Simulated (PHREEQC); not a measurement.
Part of a PHREEQC output (ion-association model, wateq4f.dat) (species under 1e-09 mol/kgw left out):

```
Initial solution 1.

-----------------------------Solution composition------------------------------

	Elements           Molality       Moles

	B                 8.100e-02   8.100e-02
	F                 3.245e-01   3.245e-01
	N(5)              3.300e-01   3.300e-01
	Si                8.800e-05   8.800e-05

----------------------------Description of solution----------------------------

                                       pH  =   0.498      Charge balance
                                       pe  =   4.000
                        Activity of water  =   0.986
                 Ionic strength (mol/kgw)  =   4.086e-01
                       Mass of water (kg)  =   1.000e+00
                 Total alkalinity (eq/kg)  =  -6.545e-01
                       Temperature (°C)  =   2.30
                  Electrical balance (eq)  =  -7.494e-11
 Percent error, 100*(Cat-|An|)/(Cat+|An|)  =  -0.00
                               Iterations  =  16
                                  Total H  = 1.114432e+02
                                  Total O  = 5.650603e+01

----------------------------Distribution of species----------------------------

                                               Log       Log       Log    mole V
   Species          Molality    Activity  Molality  Activity     Gamma  cm³/mol

   H+              4.085e-01   3.173e-01    -0.389    -0.498    -0.110      0.00
   H2O             5.551e+01   9.859e-01     1.744    -0.006     0.000     18.02
B             8.100e-02
   BF4-            7.669e-02   4.760e-02    -1.115    -1.322    -0.207     (0)
   H3BO3           2.716e-03   2.984e-03    -2.566    -2.525     0.041     (0)
   BF3OH-          1.517e-03   9.415e-04    -2.819    -3.026    -0.207     (0)
   BF2(OH)2-       7.346e-05   4.559e-05    -4.134    -4.341    -0.207     (0)
   BF(OH)3-        5.524e-08   3.429e-08    -7.258    -7.465    -0.207     (0)
F             3.245e-01
   BF4-            7.669e-02   4.760e-02    -1.115    -1.322    -0.207     (0)
   HF              1.097e-02   1.205e-02    -1.960    -1.919     0.041     (0)
   BF3OH-          1.517e-03   9.415e-04    -2.819    -3.026    -0.207     (0)
   H2F2            7.486e-04   8.225e-04    -3.126    -3.085     0.041     (0)
   SiF6-2          8.795e-05   2.122e-05    -4.056    -4.673    -0.618     (0)
   BF2(OH)2-       7.346e-05   4.559e-05    -4.134    -4.341    -0.207     (0)
   F-              5.679e-05   3.733e-05    -4.246    -4.428    -0.182     (0)
   HF2-            2.056e-06   1.351e-06    -5.687    -5.869    -0.182     (0)
   BF(OH)3-        5.524e-08   3.429e-08    -7.258    -7.465    -0.207     (0)
N(5)          3.300e-01
   NO3-            3.300e-01   2.112e-01    -0.481    -0.675    -0.194     (0)
Si            8.800e-05
   SiF6-2          8.795e-05   2.122e-05    -4.056    -4.673    -0.618     (0)
   H4SiO4          4.577e-08   5.029e-08    -7.339    -7.299     0.041     (0)

------------------------------Saturation indices-------------------------------

  Phase               SI** log IAP   log K(275 K,   1 atm)

  Chalcedony       -3.45     -7.29   -3.84  SiO2
  Cristobalite     -3.37     -7.29   -3.92  SiO2
  H2(g)            -9.00    -12.04   -3.04  H2
  H2O(g)           -2.15     -0.01    2.15  H2O
  O2(g)           -73.56    -76.24   -2.69  O2
  Quartz           -2.94     -7.29   -4.34  SiO2
  Silicagel        -4.00     -7.29   -3.29  SiO2
  SiO2(a)          -4.37     -7.29   -2.91  SiO2

**For a gas, SI = log10(fugacity). Fugacity = pressure * phi / 1 atm.
  For ideal gases, phi = 1.
```

Question: What share of the F does its main species hold, and what mean charge does dissolved F carry?

Answer: BF4- holds 95 % of the F; over all its species the charge per F is -0.24.

No solid was allowed to form. Constants without temperature data keep their 25 °C values here. SiF6-2 is the database's only silicon fluoride. Real BF4- forms and hydrolyses slowly; the run takes it at equilibrium. Rows of some solids may be left out of the saturation table. The pe isn't typed and stays at its default of 4, so the indices of metals, sulfur and redox gases mean little. Solids whose constants lack an enthalpy keep their 25 °C log K in the table.
